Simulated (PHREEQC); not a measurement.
Part of a PHREEQC output (ion-association model, wateq4f.dat) (species under 1e-09 mol/kgw left out):

```
Initial solution 1.

-----------------------------Solution composition------------------------------

	Elements           Molality       Moles

	Cs                7.800e-03   7.800e-03
	F                 8.790e-03   8.790e-03

----------------------------Description of solution----------------------------

                                       pH  =   4.089      Charge balance
                                       pe  =   4.000
                        Activity of water  =   1.000
                 Ionic strength (mol/kgw)  =   7.888e-03
                       Mass of water (kg)  =   1.000e+00
                 Total alkalinity (eq/kg)  =  -9.900e-04
                       Temperature (°C)  =  25.00
                  Electrical balance (eq)  =   2.702e-18
 Percent error, 100*(Cat-|An|)/(Cat+|An|)  =   0.00
                               Iterations  =   9
                                  Total H  = 1.110134e+02
                                  Total O  = 5.550622e+01

----------------------------Distribution of species----------------------------

                                               Log       Log       Log    mole V
   Species          Molality    Activity  Molality  Activity     Gamma  cm³/mol

   H+              8.839e-05   8.138e-05    -4.054    -4.089    -0.036      0.00
   H2O             5.551e+01   9.997e-01     1.744    -0.000     0.000     18.07
Cs            7.800e-03
   Cs+             7.800e-03   7.107e-03    -2.108    -2.148    -0.040     (0)
F             8.790e-03
   F-              7.862e-03   7.152e-03    -2.104    -2.146    -0.041     (0)
   HF              8.713e-04   8.729e-04    -3.060    -3.059     0.001     (0)
   HF2-            2.633e-05   2.395e-05    -4.580    -4.621    -0.041     (0)
   H2F2            1.982e-06   1.986e-06    -5.703    -5.702     0.001     (0)

------------------------------Saturation indices-------------------------------

  Phase               SI** log IAP   log K(298 K,   1 atm)

  H2(g)           -16.18    -19.33   -3.15  H2
  H2O(g)           -1.51     -0.00    1.51  H2O
  O2(g)           -50.83    -53.72   -2.89  O2

**For a gas, SI = log10(fugacity). Fugacity = pressure * phi / 1 atm.
  For ideal gases, phi = 1.
```

What share of the F does its main species hold, and what mean charge does dissolved F carry?

F- holds 89 % of the F; over all its species the charge per F is -0.90.

Precipitation was switched off in this run. Complexes and solids missing from the database can't appear. Rows of some solids may be left out of the saturation table. The pe isn't typed and stays at its default of 4, so the indices of metals, sulfur and redox gases mean little.
